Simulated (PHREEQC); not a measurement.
Predominance of As at 10 °C: total As 6e-05 mol/kgw, in an inert sodium salt; pH is set by adding NaOH or an inert acid, and the ionic strength runs from 0.10 to 0.23 mol/kgw over the map. No CO2 enters from the air. The second axis is pe, inside the stability field of water, with full redox equilibrium. Solids allowed: Arsenolite, As_native. Others were left out.  Each point names the form that holds most of the As.

Computed with PHREEQC (ion-association model, wateq4f.dat).

Q: Which form predominates at each of these points? (1) pH 5, pe 9.5 (Eh 0.53 V); (2) pH 1, pe 14 (Eh 0.79 V); (3) pH 10, pe 6.5 (Eh 0.37 V); (4) pH 3, pe 3.5 (Eh 0.20 V).

A: (1) H2AsO4-; (2) H3AsO4 (aq); (3) HAsO4-2; (4) H3AsO3 (aq).

Phases and species missing from the database can't appear, and slow reactions may keep a real system off this map. Away from 25 °C the constants follow the database's enthalpies or fits; those with neither stay at their 25 °C values.
